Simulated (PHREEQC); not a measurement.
**Reverse-osmosis permeate: an equilibrium model**

Synthetic water in mg/L, 25 °C, pH 6.77, pe 0.4: Na 6.13; K 4.2; Ca 2.02; Mg 2.18; Cl 8.92; S(6) as SO4 14.1; Alkalinity as HCO3 7.04; Br 0.0386; Mn(2) 0.0173; B 0.0842; Ba 1.

Valence states are taken as typed.

Equilibrium calculation in PHREEQC: ion-association model, wateq4f.dat.

The ionic strength is 0.000944 mol/kgw and the charge-balance error is 0.6 %.

```csv
species,molality,activity,log γ
Na+,0.000267,0.000257,-0.015
Cl-,0.000252,0.000243,-0.015
SO4-2,0.000143,0.000124,-0.060
HCO3-,0.000115,0.000111,-0.015
K+,0.000107,0.000104,-0.015
Mg+2,8.73e-5,7.62e-5,-0.059
Ca+2,4.93e-5,4.30e-5,-0.060
CO2,4.25e-5,4.25e-5,0.000
```

No solid was allowed to form. Saturation is exceeded, for instance for Barite; the values hold only as long as no solid forms.
